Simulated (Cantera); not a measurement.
# Reactions in the system C-Cl-Ti

Standard-state values (1 bar) from the NASA 1993 polynomials, evaluated with Cantera. Values are per mole of reaction as written; species without (g) are pure solids or liquids, kept so even where they would boil at 1 bar. TiC: taken at fixed stoichiometry.

TiC + 3 TiCl4 = 4 TiCl2 + CCl4(g)

```json
[
 {"T (K)": "423", "ΔH° (kJ)": "426.6", "ΔS° (J/K)": "-156.7", "ΔG° (kJ)": "492.9", "log10 K": "-60.86"},
 {"T (K)": "448", "ΔH° (kJ)": "424.3", "ΔS° (J/K)": "-161.9", "ΔG° (kJ)": "496.9", "log10 K": "-57.93"},
 {"T (K)": "473", "ΔH° (kJ)": "422.1", "ΔS° (J/K)": "-166.7", "ΔG° (kJ)": "501.0", "log10 K": "-55.32"},
 {"T (K)": "498", "ΔH° (kJ)": "420.0", "ΔS° (J/K)": "-171.1", "ΔG° (kJ)": "505.2", "log10 K": "-52.99"},
 {"T (K)": "523", "ΔH° (kJ)": "417.9", "ΔS° (J/K)": "-175.2", "ΔG° (kJ)": "509.5", "log10 K": "-50.89"},
 {"T (K)": "548", "ΔH° (kJ)": "415.9", "ΔS° (J/K)": "-179.0", "ΔG° (kJ)": "514.0", "log10 K": "-48.99"}
]
```
